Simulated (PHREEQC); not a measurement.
Consider water at 20 °C with 0.00022 mol/kgw PbCl2, 0.015 mol/kgw KBr and 0.75 mol/kgw Na2SO4. Closed to the air; pH follows from the charge balance.

Equilibrium calculation in PHREEQC: ion-association model, phreeqc.dat.

Problem. Give the saturation index SI = log(IAP/K) of Anglesite (PbSO4), Pb(OH)2 (Pb(OH)2), Halite (NaCl), before anything precipitates. Which could form?

Solution. Anglesite +1.34; Pb(OH)2 +0.09; Halite -5.20. Supersaturated: Anglesite, Pb(OH)2. (pH 6.81.)

The ionic strength is past about 0.7 mol/kgw, beyond the range of this activity model, so the values are rough.
